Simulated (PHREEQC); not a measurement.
Part of a PHREEQC output (ion-association model, phreeqc.dat) (species under 1e-09 mol/kgw left out):

```
Initial solution 1.

-----------------------------Solution composition------------------------------

	Elements           Molality       Moles

	C(4)              1.753e-02   1.753e-02  Equilibrium with CO2(g)
	F                 2.800e-01   2.800e-01
	K                 1.400e-01   1.400e-01

----------------------------Description of solution----------------------------

                                       pH  =   3.266      Charge balance
                                       pe  =   4.000
    Specific Conductance (µS/cm,  54°C)  = 22311
                        Density (g/cm³)  =   0.99362
                               Volume (L)  =   1.01821
                        Activity of water  =   0.993
                 Ionic strength (mol/kgw)  =   1.407e-01
                       Mass of water (kg)  =   1.000e+00
                 Total alkalinity (eq/kg)  =  -1.400e-01
                       Total CO2 (mol/kg)  =   1.753e-02
                       Temperature (°C)  =  54.00
                  Electrical balance (eq)  =  -4.738e-14
 Percent error, 100*(Cat-|An|)/(Cat+|An|)  =  -0.00
                               Iterations  =   9
                                  Total H  = 1.111525e+02
                                  Total O  = 5.554130e+01

----------------------------Distribution of species----------------------------

                                               Log       Log       Log    mole V
   Species          Molality    Activity  Molality  Activity     Gamma  cm³/mol

   H+              6.743e-04   5.417e-04    -3.171    -3.266    -0.095      0.00
   H2O             5.551e+01   9.933e-01     1.744    -0.003     0.000     18.27
C(4)          1.753e-02
   CO2             1.748e-02   1.806e-02    -1.757    -1.743     0.014     35.87
   HCO3-           2.264e-05   1.715e-05    -4.645    -4.766    -0.121     26.43
   (CO2)2          1.305e-05   1.348e-05    -4.884    -4.870     0.014     71.74
F             2.800e-01
   F-              9.879e-02   7.146e-02    -1.005    -1.146    -0.141     -1.19
   HF              9.749e-02   1.007e-01    -1.011    -0.997     0.014     13.43
   HF2-            4.186e-02   3.145e-02    -1.378    -1.502    -0.124     23.05
K             1.400e-01
   K+              1.400e-01   1.018e-01    -0.854    -0.992    -0.139      9.97

------------------------------Saturation indices-------------------------------

  Phase               SI** log IAP   log K(327 K,   1 atm)

  CO2(g)           -0.00     -1.74   -1.74  CO2	 Pressure   1.0 atm, phi 0.996
  H2(g)           -14.66    -17.80   -3.14  H2
  H2O(g)           -0.83     -0.00    0.83  H2O
  O2(g)           -45.22    -48.26   -3.05  O2

**For a gas, SI = log10(fugacity). Fugacity = pressure * phi / 1 atm.
  For ideal gases, phi = 1.
```

Question: What share of the F does its main species hold, and what mean charge does dissolved F carry?

Answer: F- holds 35 % of the F; over all its species the charge per F is -0.50.

No solid was allowed to form. Constants without temperature data keep their 25 °C values here. Rows of some solids may be left out of the saturation table. The pe isn't typed and stays at its default of 4, so the indices of metals, sulfur and redox gases mean little. The printed conductance leaves out ions that have no diffusion coefficient in the database. Solids whose constants lack an enthalpy keep their 25 °C log K in the table.
